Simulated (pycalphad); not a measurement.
**Phase fractions of Al-0.22Si-8.96Zr (at.%)**

All values are pycalphad results on the COST 507 light-alloy database (1999) (1 atm), not direct measurements. The database dates from 1999; later assessments differ in places, in temperatures and in the compounds included. Not assessed as a whole: an extrapolation from subsystems, which can miss ternary compounds. Amounts are mole fractions of atoms. Diffusion is slow at the low end, where real alloys seldom reach equilibrium.

```csv
T (°C),LIQUID,AL3ZR,FCC_A1,SIZR
1502,1.000,-,-,-
1427,0.926,0.074,-,-
1352,0.814,0.186,-,-
1277,0.750,0.250,-,-
1202,0.710,0.290,-,-
1127,0.685,0.315,-,-
1052,0.668,0.332,-,-
977,0.657,0.343,-,-
902,0.650,0.350,-,-
827,0.646,0.354,-,-
752,0.644,0.356,-,-
677,0.643,0.357,-,-
602,-,0.351,0.646,0.003
527,-,0.350,0.646,0.004
452,-,0.350,0.646,0.004
377,-,0.350,0.646,0.004
302,-,0.350,0.646,0.004
227,-,0.350,0.646,0.004
```

Database names, with the compositions (at.%) that they take in these runs: AL3ZR: Al 75 Zr 25; SIZR: Si 50 Zr 50. FCC_A1 is fcc.
